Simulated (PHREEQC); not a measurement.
Part of a PHREEQC output (ion-association model, phreeqc.dat) (species under 1e-09 mol/kgw left out):

```
Initial solution 1.

-----------------------------Solution composition------------------------------

	Elements           Molality       Moles

	C(4)              3.409e-03   3.409e-03
	K                 6.800e-03   6.800e-03
	Si                1.600e-05   1.600e-05

----------------------------Description of solution----------------------------

                                       pH  =  10.781      Charge balance
                                       pe  =   4.000
    Specific Conductance (µS/cm,  25°C)  = 958
                        Density (g/cm³)  =   0.99746
                               Volume (L)  =   1.00303
                        Activity of water  =   1.000
                 Ionic strength (mol/kgw)  =   9.499e-03
                       Mass of water (kg)  =   1.000e+00
                 Total alkalinity (eq/kg)  =   6.800e-03
                       Total CO2 (mol/kg)  =   3.409e-03
                       Temperature (°C)  =  25.00
                  Electrical balance (eq)  =  -1.027e-15
 Percent error, 100*(Cat-|An|)/(Cat+|An|)  =  -0.00
                               Iterations  =   8
                                  Total H  = 1.110139e+02
                                  Total O  = 5.551719e+01

----------------------------Distribution of species----------------------------

                                               Log       Log       Log    mole V
   Species          Molality    Activity  Molality  Activity     Gamma  cm³/mol

   OH-             6.778e-04   6.115e-04    -3.169    -3.214    -0.045     -4.04
   H2O             5.551e+01   9.998e-01     1.744    -0.000     0.000     18.07
C(4)          3.409e-03
   CO3-2           2.699e-03   1.826e-03    -2.569    -2.738    -0.170     -5.02
   HCO3-           7.106e-04   6.445e-04    -3.148    -3.191    -0.042     24.77
   CO2             2.393e-08   2.398e-08    -7.621    -7.620     0.001     34.43
K             6.800e-03
   K+              6.800e-03   6.137e-03    -2.167    -2.212    -0.045      9.07
Si            1.600e-05
   H3SiO4-         1.446e-05   1.306e-05    -4.840    -4.884    -0.044     28.04
   H4SiO4          1.463e-06   1.466e-06    -5.835    -5.834     0.001     52.08
   H2SiO4-2        7.933e-08   5.369e-08    -7.101    -7.270    -0.170     (0)

------------------------------Saturation indices-------------------------------

  Phase               SI** log IAP   log K(298 K,   1 atm)

  Chalcedony       -2.28     -5.83   -3.55  SiO2
  CO2(g)           -6.15     -7.62   -1.47  CO2
  H2(g)           -29.61    -32.71   -3.10  H2
  H2O(g)           -1.50     -0.00    1.50  H2O
  O2(g)           -24.06    -26.96   -2.89  O2
  Quartz           -1.85     -5.83   -3.98  SiO2
  SiO2(a)          -3.12     -5.83   -2.71  SiO2

**For a gas, SI = log10(fugacity). Fugacity = pressure * phi / 1 atm.
  For ideal gases, phi = 1.
```

Task: What share of the C does its main species hold, and what mean charge does dissolved C carry?

Result: CO3-2 holds 79 % of the C; over all its species the charge per C is -1.79.

Precipitation was switched off in this run. Rows of some solids may be left out of the saturation table. The pe isn't typed and stays at its default of 4, so the indices of metals, sulfur and redox gases mean little.
